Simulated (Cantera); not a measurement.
A closed system holds: 1 mol CHF3, 0.12 mol H2, at 1330 Pa.

These are equilibrium values from Cantera (NASA tables, ideal gas, pure condensed phases), not measurements of a reactor. Candidate condensed phases: C, C6H6, C7H8, C8H18; 95 gas species. Gases not in the tables: C2F6 and larger saturated fluorocarbons. The numbers say what is thermodynamically allowed, not how fast it happens. All values below are at 1727 °C.

Base state: HF 0.710, CF4 0.222, CF2 0.0455, F 0.0198, CF3 0.00276, CF 9.17e-5 (mole fractions); condensed: C(graphite).

### Question
What changes in the equilibrium state with this change: H2 from 0.12 to 1.1 mol?

### Answer
| species | before | after |
|---|---|---|
| HF | 0.710 | 0.966 |
| H2 | 4.32e-8 | 0.0310 |
| H | 2.93e-6 | 0.00248 |
| CF4 | 0.222 | <1e-9 |
| CF2 | 0.0455 | 1.18e-7 |
| F | 0.0198 | 3.18e-5 |
| CF3 | 0.00276 | <1e-9 |
| C2H2 (acetylene) | <1e-9 | 2.38e-5 |
| CF | 9.17e-5 | 1.48e-7 |
| C(graphite), mol | 0.528 | 1.000 |
